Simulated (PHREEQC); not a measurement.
PHREEQC input (Pitzer model, pitzer.dat):

```
SOLUTION 1
  temp 25
  units mmol/kgw
  pH 7 charge
  C(4) 0.58
  Li 1.16
END
```

Output (species under 1e-08 mol/kgw left out):

```
Initial solution 1.

-----------------------------Solution composition------------------------------

	Elements           Molality       Moles

	C(4)              5.800e-04   5.800e-04
	Li                1.160e-03   1.160e-03

----------------------------Description of solution----------------------------

                                       pH  =  10.384      Charge balance
                                       pe  =   4.000
    Specific Conductance (µS/cm,  25°C)  = 147
                        Density (g/cm³)  =   0.99709
                               Volume (L)  =   1.00297
                        Activity of water  =   1.000
                 Ionic strength (mol/kgw)  =   1.484e-03
                       Mass of water (kg)  =   1.000e+00
                 Total alkalinity (eq/kg)  =   1.160e-03
                       Total CO2 (mol/kg)  =   5.800e-04
                       Temperature (°C)  =  25.00
                  Electrical balance (eq)  =   1.259e-13
 Percent error, 100*(Cat-|An|)/(Cat+|An|)  =   0.00
                               Iterations  =  12
                         Gamma iterations  =   3
                      Osmotic coefficient  =   0.97839
                         Density of water  =   0.99704
                                  Total H  = 1.110129e+02
                                  Total O  = 5.550821e+01

----------------------------Distribution of species----------------------------

                                                    MacInnes  MacInnes
                                MacInnes       Log       Log       Log    mole V
   Species          Molality    Activity  Molality  Activity     Gamma  cm³/mol

   OH-             2.561e-04   2.452e-04    -3.592    -3.611    -0.019     -4.10
   H2O             5.551e+01   1.000e+00     1.744    -0.000     0.000     18.07
C(4)          5.800e-04
   CO3-2           3.239e-04   2.718e-04    -3.490    -3.566    -0.076     -3.73
   HCO3-           2.561e-04   2.450e-04    -3.592    -3.611    -0.019     24.75
   CO2             2.220e-08   2.220e-08    -7.654    -7.654    -0.000     34.43
Li            1.160e-03
   Li+             1.160e-03   1.109e-03    -2.936    -2.955    -0.019     -1.40

------------------------------Saturation indices-------------------------------

  Phase               SI** log IAP   log K(298 K,   1 atm)

  CO2(g)           -6.19     -7.65   -1.47  CO2
  H2O(g)           -1.50     -0.00    1.50  H2O

**For a gas, SI = log10(fugacity). Fugacity = pressure * phi / 1 atm.
  For ideal gases, phi = 1.
```

No solid was allowed to form. Species that the database lacks are ignored. Rows of some solids may be left out of the saturation table. The pe isn't typed and stays at its default of 4, so the indices of metals, sulfur and redox gases mean little.
